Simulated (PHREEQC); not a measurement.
Solution (20 °C): 61 mmol/kgw Fe2(SO4)3. Closed to the air; pH follows from the charge balance.

All values are PHREEQC results (ion-association model, wateq4f.dat), not measurements.

Question: Give the saturation index SI = log(IAP/K) of Fe(OH)3(a) (Fe(OH)3), Hematite (Fe2O3), Goethite (FeOOH), before anything precipitates. Which could form?

Answer: Fe(OH)3(a) -0.60; Hematite +12.20; Goethite +5.11. Supersaturated: Hematite, Goethite. (pH 2.54.)

A positive SI says that a solid can form, not how fast.
